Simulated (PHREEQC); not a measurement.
0.017 mol of Pyrite (FeS2) reacts with 1 kg of water at 25 °C by the database's rate law, with log area -0.3 (m² per mol), exponents 0.67, 0.5 (O2) and -0.11 (H+). Oxygen is held at 0.21 atm. CO2 from the air is kept out. No other solid was allowed to form.

All values are PHREEQC results (ion-association model, phreeqc.dat), not measurements.

| time (s) | pH | dissolved Fe (mol/kgw) | dissolved S (mol/kgw) |
|---|---|---|---|
| 10000 | 6.67 | 4.97e-8 | 9.94e-8 |
| 15800 | 6.54 | 7.71e-8 | 1.54e-7 |
| 25100 | 6.39 | 1.19e-7 | 2.39e-7 |
| 39800 | 6.22 | 1.84e-7 | 3.68e-7 |
| 63100 | 6.05 | 2.82e-7 | 5.64e-7 |
| 100000 | 5.87 | 4.31e-7 | 8.62e-7 |
| 158000 | 5.70 | 6.55e-7 | 1.31e-6 |
| 398000 | 5.34 | 1.52e-6 | 3.04e-6 |
| 631000 | 5.16 | 2.31e-6 | 4.61e-6 |
| 1000000 | 4.98 | 3.50e-6 | 7.00e-6 |
| 1580000 | 4.81 | 5.30e-6 | 1.06e-5 |
| 2510000 | 4.63 | 8.06e-6 | 1.61e-5 |
| 3980000 | 4.46 | 1.22e-5 | 2.45e-5 |
| 6310000 | 4.28 | 1.86e-5 | 3.71e-5 |
| 1.00e7 | 4.11 | 2.81e-5 | 5.63e-5 |

Along this series the solution becomes supersaturated in solids that the run did not let form, among them Goethite. Species that the database lacks are ignored.
